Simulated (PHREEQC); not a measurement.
# Spent oxide etchant

Consider water at 25 °C with 0.18 mol/kgw HF, 0.00078 mol/kgw (NH4)2SiF6, 0.13 mol/kgw H3BO3 and 0.099 mol/kgw H2SO4. Closed to the air; pH follows from the charge balance.

Equilibrium calculation in PHREEQC: ion-association model, wateq4f.dat.

Give the saturation index SI = log(IAP/K) of Quartz (SiO2), Chalcedony (SiO2), SiO2(a) (SiO2), before anything precipitates. Which could form?

Quartz +0.59; Chalcedony +0.16; SiO2(a) -0.68. Supersaturated: Quartz, Chalcedony. (pH 0.89.)

SiF6-2 is the database's only silicon fluoride. Real BF4- forms and hydrolyses slowly; the run takes it at equilibrium.
